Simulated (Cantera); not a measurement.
Input: 1 mol SiH4, 0.18 mol O2.

These are equilibrium values from Cantera (NASA tables, ideal gas, pure condensed phases), not measurements of a reactor. Candidate condensed phases: H2O, Si, SiO2; 18 gas species. Each liquid is taken as pure. Mutual solubility and eutectic melting of coexisting phases are not modelled. The tables hold silica as quartz up to 1696 K and as liquid above; real silica turns to tridymite and cristobalite and melts near 1996 K. The numbers say what is thermodynamically allowed, not how fast it happens.

What condenses at these points (T in °C, P in Pa): (852, 85); (652, 350); (1052, 5900); (1752, 5); (1752, 5900)?


```
T (°C)  P in Pa  condensed phases  Si condensed (%)
------  -------  ----------------  ----------------
852          85         Si + SiO2             100.0
652         350         Si + SiO2             100.0
1052       5900         Si + SiO2             100.0
1752          5          gas only               0.0
1752       5900                Si              63.7
```
